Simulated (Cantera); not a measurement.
What does this Cantera script print?

```python
import numpy as np
import cantera as ct

gas_names = """
    C CCL CCL2 CCL3 CCL4 CH CHCL CHCL3 CH2 CH2CL2 CH3 CH3CL CH4 C2 C2CL2 C2CL4 C2CL6 C2H C2HCL
    C2H2,acetylene C2H2,vinylidene C2H3,vinyl C2H4 C2H5 C2H6 C3 C3H3,propargyl C3H4,allene C3H4,propyne
    C3H4,cyclo- C3H5,allyl C3H6,propylene C3H6,cyclo- C3H7,n-propyl C3H7,i-propyl C3H8 C4 C4H2
    C4H4,1,3-cyclo- C4H6,butadiene C4H6,2-butyne C4H6,cyclo- C4H8,1-butene C4H8,cis2-buten
    C4H8,tr2-butene C4H8,isobutene C4H8,cyclo- C4H9,n-butyl C4H9,i-butyl C4H9,s-butyl C4H9,t-butyl
    C4H10,isobutane C4H10,n-butane C5 C5H6,1,3cyclo- C5H8,cyclo- C5H10,1-pentene C5H10,cyclo-
    C5H11,pentyl C5H11,t-pentyl C5H12,n-pentane C5H12,i-pentane CH3C(CH3)2CH3 C6H2 C6H5,phenyl C6H6
    C6H10,cyclo- C6H12,1-hexene C6H12,cyclo- C6H13,n-hexyl C7H7,benzyl C7H8 C7H14,1-heptene
    C7H15,n-heptyl C7H16,n-heptane C8H8,styrene C8H10,ethylbenz C8H16,1-octene C8H17,n-octyl
    C8H18,isooctane C8H18,n-octane C9H19,n-nonyl C10H8,naphthale C10H21,n-decyl C12H9,o-bipheny
    C12H10,bipheny CL CL2 H HCL H2
""".split()
cond_names = """
    C(gr) C6H6(L) C7H8(L) C8H18(L),n-octa
""".split()


def load(file, names, dense=False):
    # The tables refer to 1 bar. Condensed volumes are neglected.
    table = {s.name: s for s in ct.Species.list_from_file(file)}
    out = []
    for n in names:
        d = dict(table[n].input_data)
        d["thermo"] = dict(d["thermo"], **{"reference-pressure": 1e5})
        if dense:
            d["equation-of-state"] = {"model": "constant-volume", "density": "1e6 g/cm^3"}
        out.append(ct.Species.from_dict(d))
    return out


gas = ct.Solution(thermo="ideal-gas", species=load("nasa_gas.yaml", gas_names))
cond = {s.name: ct.Solution(thermo="fixed-stoichiometry", species=[s], name=s.name)
        for s in load("nasa_condensed.yaml", cond_names, dense=True)}
atoms = {
    'CH3Cl': {'C': 1, 'H': 3, 'CL': 1},
}
top_T = {'C(gr)': 4500}  # K; cautious upper limits of use, not melting points


def equilibrate(T, P, feed):
    n = {}
    for name, mol in feed.items():
        for a, k in atoms[name].items():
            n[a] = n.get(a, 0.0) + k * mol
    gas.TPX = T, P, n
    mass = sum(n.values()) * gas.mean_molecular_weight
    gas.equilibrate("TP")
    valid = [c for c in cond.values() if c.min_temp <= T <= top_T.get(c.name, c.max_temp)]
    mix = ct.Mixture([(gas, mass / gas.mean_molecular_weight)] + [(c, 0.0) for c in valid])
    mix.T, mix.P = T, P
    mix.equilibrate("TP", solver="vcs", rtol=1e-11, max_steps=5000)
    return mix


results = []
feed = {'CH3Cl': 1}  # mol
P = 3.5  # Pa
for T in [2773, 2823, 2873, 2923, 2973, 3023, 3073, 3123, 3173, 3223, 3273, 3323, 3373, 3423]:
    mix = equilibrate(T, P, feed)
    results.append((T, P, feed, dict(zip(mix.species_names, mix.species_moles))))

top = {s: max(r[3][s] / sum(r[3][g] for g in gas_names) for r in results) for s in gas_names}
cols = sorted((s for s in top if top[s] > 1e-05), key=lambda s: -top[s])[:6]
seen = [c for c in cond_names if any(r[3].get(c, 0) > 1e-12 for r in results)]
print("log10 of partial pressures in bar; condensed amounts in mol")
print(f"{'T/K':>10s}" + "".join(f"{s[:9]:>10s}" for s in cols + seen))
for T, P, feed, n in results:
    ng = sum(n[g] for g in gas_names)
    print(f"{T:10.4g}" + "".join(f"{np.log10(max(n[s] / ng * P / 1e5, 1e-99)):10.3f}" for s in cols)
          + "".join(f"{n.get(c, 0):10.4g}" for c in seen))
```

Result:

```
log10 of partial pressures in bar; condensed amounts in mol
       T/K         H        CL         C        C3        C2        H2
      2773    -4.637    -5.112    -5.690    -5.785    -6.418    -7.017
      2823    -4.642    -5.118    -5.569    -5.866    -6.379    -7.180
      2873    -4.649    -5.125    -5.461    -5.975    -6.361    -7.340
      2923    -4.655    -5.132    -5.371    -6.120    -6.370    -7.497
      2973    -4.662    -5.138    -5.299    -6.307    -6.411    -7.648
      3023    -4.667    -5.144    -5.247    -6.539    -6.484    -7.792
      3073    -4.671    -5.148    -5.212    -6.811    -6.586    -7.929
      3123    -4.674    -5.151    -5.191    -7.110    -6.709    -8.060
      3173    -4.675    -5.152    -5.177    -7.424    -6.844    -8.184
      3223    -4.676    -5.153    -5.170    -7.742    -6.985    -8.303
      3273    -4.677    -5.154    -5.165    -8.059    -7.126    -8.419
      3323    -4.677    -5.154    -5.162    -8.372    -7.267    -8.530
      3373    -4.677    -5.154    -5.160    -8.678    -7.406    -8.638
      3423    -4.677    -5.155    -5.158    -8.977    -7.542    -8.742
```

These are equilibrium values from Cantera (NASA tables, ideal gas, pure condensed phases), not measurements of a reactor.
